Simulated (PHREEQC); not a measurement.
Part of a PHREEQC output (Pitzer model, pitzer.dat) (species under 1e-09 mol/kgw left out):

```
Initial solution 1.

-----------------------------Solution composition------------------------------

	Elements           Molality       Moles

	B                 1.480e-02   1.480e-02
	Br                3.500e-01   3.500e-01
	Cl                4.100e+00   4.100e+00
	K                 3.500e-01   3.500e-01
	Mg                2.050e+00   2.050e+00
	Na                7.400e-03   7.400e-03

----------------------------Description of solution----------------------------

                                       pH  =   7.025      Charge balance
                                       pe  =   4.000
    Specific Conductance (µS/cm,  25°C)  = 134562
                        Density (g/cm³)  =   1.16407
                               Volume (L)  =   1.06355
                        Activity of water  =   0.825
                 Ionic strength (mol/kgw)  =   6.495e+00
                       Mass of water (kg)  =   1.000e+00
                 Total alkalinity (eq/kg)  =   7.400e-03
                       Temperature (°C)  =  25.00
                  Electrical balance (eq)  =   3.235e-13
 Percent error, 100*(Cat-|An|)/(Cat+|An|)  =   0.00
                               Iterations  =  20
                         Gamma iterations  =   7
                      Osmotic coefficient  =   1.55930
                         Density of water  =   0.99704
                                  Total H  = 1.110642e+02
                                  Total O  = 5.555799e+01

----------------------------Distribution of species----------------------------

                                                    MacInnes  MacInnes
                                MacInnes       Log       Log       Log    mole V
   Species          Molality    Activity  Molality  Activity     Gamma  cm³/mol

   OH-             1.502e-06   8.849e-08    -5.823    -7.053    -1.230      5.34
   H+              1.610e-08   9.432e-08    -7.793    -7.025     0.768      0.00
   H2O             5.551e+01   8.246e-01     1.744    -0.084     0.000     18.07
B             1.480e-02
   B(OH)3          7.493e-03   1.431e-02    -2.125    -1.844     0.281     39.23
   MgB(OH)4+       5.859e-03   1.531e-02    -2.232    -1.815     0.417     (0)
   B(OH)4-         1.424e-03   7.214e-05    -2.847    -4.142    -1.295     (0)
   B3O3(OH)4-      6.662e-06   1.354e-06    -5.176    -5.868    -0.692     (0)
   B4O5(OH)4-2     1.139e-06   6.169e-10    -5.943    -9.210    -3.266     (0)
Br            3.500e-01
   Br-             3.500e-01   3.133e-01    -0.456    -0.504    -0.048     26.20
Cl            4.100e+00
   Cl-             4.100e+00   2.557e+00     0.613     0.408    -0.205     20.17
K             3.500e-01
   K+              3.500e-01   3.577e-01    -0.456    -0.446     0.009     12.34
Mg            2.050e+00
   Mg+2            2.044e+00   8.466e+00     0.310     0.928     0.617    -17.56
   MgB(OH)4+       5.859e-03   1.531e-02    -2.232    -1.815     0.417     (0)
   MgOH+           1.071e-04   1.149e-04    -3.970    -3.940     0.031     (0)
Na            7.400e-03
   Na+             7.400e-03   1.519e-02    -2.131    -1.819     0.312      1.36

------------------------------Saturation indices-------------------------------

  Phase               SI** log IAP   log K(298 K,   1 atm)

  Bischofite       -3.35      1.24    4.59  MgCl2:6H2O
  Borax            -9.85      2.62   12.46  Na2(B4O5(OH)4):8H2O
  Boric_acid,s     -1.81     -1.84   -0.03  B(OH)3
  Brucite          -2.30    -13.18  -10.88  Mg(OH)2
  Carnallite       -3.22      1.20    4.42  KMgCl3:6H2O
  H2O(g)           -1.59     -0.08    1.50  H2O
  Halite           -2.99     -1.41    1.58  NaCl
  K2B4O7:4H2O      -8.04      5.86   13.91  K2B4O7:4H2O
  KB5O8:4H2O       -7.06     -2.39    4.67  KB5O8:4H2O
  MgCl2_2H2O      -12.98      1.58   14.56  MgCl2:2H2O
  MgCl2_4H2O       -5.57      1.41    6.98  MgCl2:4H2O
  NaB5O8:5H2O      -9.74     -3.85    5.89  NaB5O8:5H2O
  NaBO2:4H2O       -6.46      3.11    9.57  NaBO2:4H2O
  Sylvite          -0.94     -0.04    0.90  KCl

**For a gas, SI = log10(fugacity). Fugacity = pressure * phi / 1 atm.
  For ideal gases, phi = 1.
```

Q: What share of the B does its main species hold, and what mean charge does dissolved B carry?

A: B(OH)3 holds 51 % of the B; over all its species the charge per B is 0.30.

No solid was allowed to form. In brines, pH and single-ion activities rest on the MacInnes convention. Rows of some solids may be left out of the saturation table. The pe isn't typed and stays at its default of 4, so the indices of metals, sulfur and redox gases mean little.
